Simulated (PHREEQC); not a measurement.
Synthetic water in mg/L, 20 °C, pH 7.14, pe 2.3: Na 51.8; K 0.214; Ca 207; Mg 0.424; Cl 410; S(6) as SO4 38.2; Alkalinity as HCO3 27.9; Ba 2.75; Zn 3.47.

Na is adjusted to close the charge balance.
Valence states are taken as typed.

All values are PHREEQC results (ion-association model, phreeqc.dat), not measurements.

Precipitation was switched off in this run.

Question: Order these S species by the share of S that they hold, largest first: ZnSO4, SO4-2, NaSO4-, CaSO4, BaSO4.

Answer: SO4-2 (75 %), CaSO4 (23 %), NaSO4- (0.50 %), ZnSO4 (0.29 %), BaSO4 (0.25 %)

The pH is 7.14 and the ionic strength 0.0181 mol/kgw. Saturation is exceeded, for instance for Barite; the values hold only as long as no solid forms.
